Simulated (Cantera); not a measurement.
Source: NASA polynomial tables (part measured, part estimated), evaluated in Cantera. Values are per mole of reaction as written; species without (g) are pure solids or liquids, kept so even where they would boil at 1 bar.

3 H₂(g) + 2 Cr₂O₃ + 4 CrN → 3 H₂O₂(g) + 4 Cr₂N

```
T (K)  ΔH° (kJ)  ΔS° (J/K)  ΔG° (kJ)  log10 K
-----  --------  ---------  --------  -------
525      1808.8      211.9    1697.6  -168.90
625         [?]        [?]       [?]      [?]
725      1799.6      196.8    1656.9  -119.37
825         [?]        [?]       [?]      [?]
925      1794.2      190.1    1618.3   -91.38
1025     1793.2      189.1    1599.3   -81.50
1125     1793.2      189.1    1580.4   -73.38
1225        [?]        [?]       [?]      [?]
1325        [?]        [?]       [?]      [?]
```

Problem. Some entries are withheld; supply them.

Solution. 
- 625, ΔH° (kJ): 1803.8
- 625, ΔS° (J/K): 203.1
- 625, ΔG° (kJ): 1676.8
- 625, log10 K: -140.14
- 825, ΔH° (kJ): 1796.3
- 825, ΔS° (J/K): 192.6
- 825, ΔG° (kJ): 1637.4
- 825, log10 K: -103.67
- 1225, ΔH° (kJ): 1794.1
- 1225, ΔS° (J/K): 189.9
- 1225, ΔG° (kJ): 1561.5
- 1225, log10 K: -66.58
- 1325, ΔH° (kJ): 1795.9
- 1325, ΔS° (J/K): 191.3
- 1325, ΔG° (kJ): 1542.4
- 1325, log10 K: -60.80
